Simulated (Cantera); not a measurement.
Input: 1 mol SiH2Cl2, 0.99 mol C2H2, a varied amount of H2, equilibrated at 2.48 Torr.

Method: chemical equilibrium by Gibbs-energy minimisation in Cantera with the NASA 1993 tables (ideal gas, pure condensed phases). Candidate condensed phases: C, C6H6, C7H8, C8H18, Si, SiC; 109 gas species. The tables' values for SiCl3 are old estimates. Kinetics and transport are ignored.

What condenses at these points (T in K, n(H2) in mol): (2473, 1400); (1973, 1300); (2173, 1500); (1973, 520); (2123, 84); (2223, 84); (2373, 820)?


```
T (K)  n(H2) in mol  condensed phases  Si condensed (%)
-----  ------------  ----------------  ----------------
2473           1400          gas only               0.0
1973           1300               SiC              28.4
2173           1500          gas only               0.0
1973            520           C + SiC              71.2
2123             84           C + SiC              51.7
2223             84                 C               0.0
2373            820          gas only               0.0
```
